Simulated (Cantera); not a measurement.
Input: 1 mol CHF3, 0.45 mol Si, held at 1902 °C and 4500 Pa.

Cantera equilibrium calculation (NASA polynomials, part measured and part estimated; ideal gas, pure solids and liquids). Candidate condensed phases: C, C6H6, C7H8, C8H18, Si, SiC; 113 gas species. The tables' values for SiF3 are old estimates; treat these amounts as uncertain. Gases not in the tables: C2F6 and larger saturated fluorocarbons. The numbers say what is thermodynamically allowed, not how fast it happens.

Base state: HF 0.649, SiF4 0.292, CF2 0.0243, F 0.0188, CF4 0.0150, CF3 0.000800, SiF3 0.000202, CF 0.000192 (mole fractions); condensed: C(graphite).

Problem. What changes in the equilibrium state with this change: CHF3 replaced by c-C4F8?

Solution. 
| species | before | after |
|---|---|---|
| CF4 | 0.0150 | 0.589 |
| SiF4 | 0.292 | 0.199 |
| CF2 | 0.0243 | 0.152 |
| HF | 0.649 | 0 |
| CF3 | 0.000800 | 0.0125 |
| F | 0.0188 | 0.0470 |
| H | 1.45e-5 | 0 |
| C2F4 | 3.42e-7 | 1.34e-5 |
| C(graphite), mol | 0.938 | 2.30 |
The feed counts by its element totals alone. The tables' values for SiF3, C2F4 are old estimates; treat these amounts as uncertain.
